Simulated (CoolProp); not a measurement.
The fluid at 350.27 K and 0.122 MPa is compressed adiabatically to 0.384 MPa with isentropic efficiency 0.85. The same conditions are run with several fluids, on thermodynamics alone (safety and materials aside).

Computed with CoolProp (reference Helmholtz-energy equation of state of each fluid (n-perfluorohexane: Gao 2022; trans-2-butene: Lemmon 2005; R1234ze(Z): Akasaka 2019; diethyl ether: Thol 2014; R22: Kamei 1995)).

```tsv
fluid	work (kJ/kg)	final temperature (K)	final phase	final density (kg/m³)
n-perfluorohexane	?	376.3	two-phase, vapour fraction 0.861	?
trans-2-butene	71.2	?	gas	6.93
R1234ze(Z)	34.7	390.1	gas	14.3
diethyl ether	?	?	gas	9.70
R22	?	417.1	gas	9.74
```

Fill in the missing entries.


- n-perfluorohexane, work (kJ/kg): 10.3
- n-perfluorohexane, final density (kg/m³): 57.6
- trans-2-butene, final temperature (K): 392.0
- diethyl ether, work (kJ/kg): 52.2
- diethyl ether, final temperature (K): 382.5
- R22, work (kJ/kg): 48.4
